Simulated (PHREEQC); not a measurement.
PHREEQC input (ion-association model, wateq4f.dat):

```
SOLUTION 1
  temp 20
  units mol/kgw
  pH 7 charge
  F 0.68
  Cs 0.45
  S(6) 0.00068
END
```

Output (species under 1e-08 mol/kgw left out):

```
Initial solution 1.

-----------------------------Solution composition------------------------------

	Elements           Molality       Moles

	Cs                4.500e-01   4.500e-01
	F                 6.800e-01   6.800e-01
	S(6)              6.800e-04   6.800e-04

----------------------------Description of solution----------------------------

                                       pH  =   3.535      Charge balance
                                       pe  =   4.000
                        Activity of water  =   0.983
                 Ionic strength (mol/kgw)  =   4.511e-01
                       Mass of water (kg)  =   1.000e+00
                 Total alkalinity (eq/kg)  =  -2.314e-01
                       Temperature (°C)  =  20.00
                  Electrical balance (eq)  =  -9.437e-16
 Percent error, 100*(Cat-|An|)/(Cat+|An|)  =  -0.00
                               Iterations  =   9
                                  Total H  = 1.112438e+02
                                  Total O  = 5.550894e+01

----------------------------Distribution of species----------------------------

                                               Log       Log       Log    mole V
   Species          Molality    Activity  Molality  Activity     Gamma  cm³/mol

   H+              3.793e-04   2.917e-04    -3.421    -3.535    -0.114      0.00
   H2O             5.551e+01   9.830e-01     1.744    -0.007     0.000     18.05
Cs            4.500e-01
   Cs+             4.500e-01   3.300e-01    -0.347    -0.482    -0.135     (0)
F             6.800e-01
   F-              3.397e-01   2.184e-01    -0.469    -0.661    -0.192     (0)
   HF2-            1.093e-01   7.025e-02    -0.961    -1.153    -0.192     (0)
   HF              7.879e-02   8.742e-02    -1.104    -1.058     0.045     (0)
   H2F2            2.145e-02   2.380e-02    -1.669    -1.623     0.045     (0)
S(6)          6.800e-04
   SO4-2           6.745e-04   1.459e-04    -3.171    -3.836    -0.665     (0)
   HSO4-           5.509e-06   3.719e-06    -5.259    -5.430    -0.171     (0)

------------------------------Saturation indices-------------------------------

  Phase               SI** log IAP   log K(293 K,   1 atm)

  H2(g)           -15.07    -18.20   -3.13  H2
  H2O(g)           -1.65     -0.01    1.64  H2O
  O2(g)           -54.79    -57.64   -2.85  O2

**For a gas, SI = log10(fugacity). Fugacity = pressure * phi / 1 atm.
  For ideal gases, phi = 1.
```

Precipitation was switched off in this run. wateq4f.dat counts part of the HF as a dimer, H2F2, which phreeqc.dat doesn't know; its constant is uncertain. Rows of some solids may be left out of the saturation table. The pe isn't typed and stays at its default of 4, so the indices of metals, sulfur and redox gases mean little.
